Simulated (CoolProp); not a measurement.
The fluid at 284.01 K and 0.0974 MPa (gas) is heated at constant pressure to 464.3 K. The same conditions are run with several fluids, on thermodynamics alone (safety and materials aside).

The numbers come from the reference Helmholtz-energy equation of state of each fluid (R124: de Vries 1995; CHF3 (R23): Penoncello 2003; hydrogen chloride: Thol 2018) in CoolProp.

```json
[
 {"fluid": "R124", "heat (kJ/kg)": "150", "final density (kg/m³)": "3.46"},
 {"fluid": "CHF3 (R23)", "heat (kJ/kg)": "151", "final density (kg/m³)": "1.77"},
 {"fluid": "hydrogen chloride", "heat (kJ/kg)": "145", "final density (kg/m³)": "0.921"}
]
```
